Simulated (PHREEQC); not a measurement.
A PHREEQC speciation (ion-association model, wateq4f.dat) at 25 °C gives pH 10.05 and these molalities:

```json
[
 {"species": "NH3", "mol/kgw": "0.227"},
 {"species": "NH4+", "mol/kgw": "0.0427"},
 {"species": "H2AsO3-", "mol/kgw": "0.0426"},
 {"species": "H3AsO3", "mol/kgw": "0.00440"},
 {"species": "OH-", "mol/kgw": "0.000136"}
]
```

**Question.** What are the element totals, and what could have been dissolved in 1 kg of water to give them?

**Answer.** Several could match; the one computed here: totals As(3) 0.0470, N(-3) 0.270 mol/kgw, from 0.047 mol/kgw H3AsO3 and 0.27 mol/kgw NH3.

This is a speciation only: nothing precipitates in the calculation. Species that the database lacks are ignored.
